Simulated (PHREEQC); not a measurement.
0.027 g of hydrous ferric oxide (600 m²/g; 0.2 weak and 0.005 strong sites per Fe, Dzombak-Morel constants, diffuse double layer) in 1 kg of water with 0.005 mol/kgw of an inert sodium salt and 0.0019 mmol/kgw MgCl2, 0.00011 mmol/kgw MnCl2 and 6.3e-05 mmol/kgw CdCl2, at 25 °C; the pH is set by adding NaOH or the inert anion's acid. No oxygen is let in. No CO2 enters from the air. Nothing may precipitate in this run.

Base run: PHREEQC, ion-association model, wateq4f.dat. Each further column changes one thing. The table gives Cd sorbed (%).

```tsv
pH	base	no electrostatic term (-no_edl)	background salt from 0.005 to 0.0005 mol/kgw	oxide from 0.027 to 0.14 g/kgw	2.1e-05 mol/kgw Na2SO4 added
4	0.0	0.0	0.0	0.0	0.0
5.5	0.4	1.7	…	1.9	0.8
6.5	20.3	58.8	…	…	24.6
8	99.4	99.6	…	99.9	99.4
9.5	100.0	99.9	100.0	100.0	100.0
10.5	100.0	…	100.0	100.0	100.0
12	100.0	41.1	100.0	100.0	100.0
```

### Question
What belongs in the gaps?

### Answer

- 5.5, background salt from 0.005 to 0.0005 mol/kgw: 0.3
- 6.5, background salt from 0.005 to 0.0005 mol/kgw: 20.9
- 6.5, oxide from 0.027 to 0.14 g/kgw: 57.0
- 8, background salt from 0.005 to 0.0005 mol/kgw: 99.5
- 10.5, no electrostatic term (-no_edl): 99.7

 In at least one series the solution becomes supersaturated in solids that the run did not let form, among them Brucite.
